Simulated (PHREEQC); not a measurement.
PHREEQC input (ion-association model, phreeqc.dat):

```
SOLUTION 1
  temp 20
  units mol/kgw
  pH 7 charge
  Cl 0.13
  Li 0.13
END
```

Output:

```
Initial solution 1.

-----------------------------Solution composition------------------------------

	Elements           Molality       Moles

	Cl                1.300e-01   1.300e-01
	Li                1.300e-01   1.300e-01

----------------------------Description of solution----------------------------

                                       pH  =   7.063      Charge balance
                                       pe  =   4.000
    Specific Conductance (µS/cm,  20°C)  = 10870
                        Density (g/cm³)  =   1.00147
                               Volume (L)  =   1.00404
                        Activity of water  =   0.996
                 Ionic strength (mol/kgw)  =   1.300e-01
                       Mass of water (kg)  =   1.000e+00
                 Total alkalinity (eq/kg)  =   1.696e-18
                       Temperature (°C)  =  20.00
                  Electrical balance (eq)  =  -1.815e-13
 Percent error, 100*(Cat-|An|)/(Cat+|An|)  =  -0.00
                               Iterations  =   4
                                  Total H  = 1.110124e+02
                                  Total O  = 5.550622e+01

----------------------------Distribution of species----------------------------

                                               Log       Log       Log    mole V
   Species          Molality    Activity  Molality  Activity     Gamma  cm³/mol

   OH-             1.060e-07   7.878e-08    -6.975    -7.104    -0.129     -3.89
   H+              1.060e-07   8.651e-08    -6.975    -7.063    -0.088      0.00
   H2O             5.551e+01   9.956e-01     1.744    -0.002     0.000     18.05
Cl            1.300e-01
   Cl-             1.300e-01   9.739e-02    -0.886    -1.011    -0.125     18.20
H(0)          1.082e-25
   H2              5.409e-26   5.573e-26   -25.267   -25.254     0.013     28.61
Li            1.300e-01
   Li+             1.300e-01   1.017e-01    -0.886    -0.993    -0.107     -0.97
O(0)          0.000e+00
   O2              0.000e+00   0.000e+00   -43.530   -43.517     0.013     29.98

------------------------------Saturation indices-------------------------------

  Phase               SI** log IAP   log K(293 K,   1 atm)

  H2(g)           -22.17    -25.25   -3.09  H2
  H2O(g)           -1.64     -0.00    1.63  H2O
  O2(g)           -40.66    -43.52   -2.85  O2

**For a gas, SI = log10(fugacity). Fugacity = pressure * phi / 1 atm.
  For ideal gases, phi = 1.
```

No solid was allowed to form. Species that the database lacks are ignored. Rows of some solids may be left out of the saturation table. The pe isn't typed and stays at its default of 4, so the indices of metals, sulfur and redox gases mean little.
